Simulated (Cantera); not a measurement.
Standard-state values (1 bar) from the NASA 1993 polynomials, evaluated with Cantera. Values are per mole of reaction as written; species without (g) are pure solids or liquids, kept so even where they would boil at 1 bar.

Question: Between 300 and 2273 K, where is each reaction favourable under standard conditions?
- 2 H(g) + ZrO₂(g) → H₂O₂(g) + Zr

Answer: 
- 2 H(g) + ZrO₂(g) → H₂O₂(g) + Zr: ΔG° is -217 kJ at 300 K and 262 kJ at 2273 K; it changes sign between 300 and 1748 K. ΔH° is -265 kJ and ΔS° -232 J/K at 2273 K.
